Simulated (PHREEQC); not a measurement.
NH3 is added in steps, without added water, to 1 kg of water holding 0.015 mol NH4HF2, 0.0011 mol H2SiF6, 0.025 mol H3AsO4 and 0.013 mol H2SO4, at 25 °C. Oxygen is held at 0.21 atm. The system is closed to CO2. The run lets Quartz precipitate or redissolve, and no other solid.

Base run: PHREEQC, ion-association model, wateq4f.dat. Each further column changes one thing. The table gives pH.

| NH3 added (mol) | base | diluted 10-fold with water | H2SO4 from 0.013 to 0.0117 mol/kgw | 0.0037 mol/kgw CsOH added | no solid may form |
|---|---|---|---|---|---|
| 0 | 1.84 | 2.52 | 1.88 | 1.91 | 1.84 |
| 0.02875 | 2.45 | ___ | 2.52 | 2.55 | 2.45 |
| 0.07187 | 5.20 | ___ | 5.77 | 5.97 | 5.37 |
| 0.1006 | 7.99 | 10.19 | 8.16 | 8.23 | 7.99 |
| 0.1294 | 8.83 | 10.31 | 8.87 | 8.89 | 8.83 |
| 0.1581 | 9.11 | ___ | 9.13 | 9.15 | 9.10 |
| 0.2013 | 9.34 | ___ | 9.36 | 9.37 | 9.34 |
| 0.23 | 9.44 | 10.56 | 9.46 | 9.47 | 9.44 |

Q: Some entries are withheld; supply them.

A: 
- 0.02875, diluted 10-fold with water: 9.52
- 0.07187, diluted 10-fold with water: 10.03
- 0.1581, diluted 10-fold with water: 10.40
- 0.2013, diluted 10-fold with water: 10.50

wateq4f.dat counts part of the HF as a dimer, H2F2, which phreeqc.dat doesn't know; its constant is uncertain. SiF6-2 is the database's only silicon fluoride. In at least one series the solution becomes supersaturated in solids that the run did not let form, among them Quartz.
